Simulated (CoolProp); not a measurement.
A simple Rankine cycle with R1234ze(Z): condensing at 295.15 K, boiler at 1.42 MPa, turbine inlet 390.4 K, turbine efficiency 0.65, pump efficiency 0.6, no recuperator. Each further row changes one setting.

Values from CoolProp's reference Helmholtz-energy equation of state, Akasaka 2019.

| case | thermal efficiency (%) | net work (kJ/kg) | heat in (kJ/kg) | turbine exit temperature (K) | volume ratio over the turbine |
|---|---|---|---|---|---|
| as stated | ? | 30.0 | 273 | 333.6 | 9.59 |
| turbine inlet 410.4 K | ? | 33.0 | ? | ? | 9.24 |
| condensing temperature 287.15 K | 12.0 | 34.1 | 283 | 328.0 | 12.7 |
| boiler pressure 0.994 MPa | 9.6 | 27.2 | 282 | ? | 6.33 |
| turbine efficiency 0.55 | 9.2 | 25.1 | 273 | ? | 9.76 |

Q: Some entries are withheld; supply them.

A: 
- as stated, thermal efficiency (%): 11.0
- turbine inlet 410.4 K, thermal efficiency (%): 11.1
- turbine inlet 410.4 K, heat in (kJ/kg): 297
- turbine inlet 410.4 K, turbine exit temperature (K): 356.5
- boiler pressure 0.994 MPa, turbine exit temperature (K): 346.9
- turbine efficiency 0.55, turbine exit temperature (K): 338.9
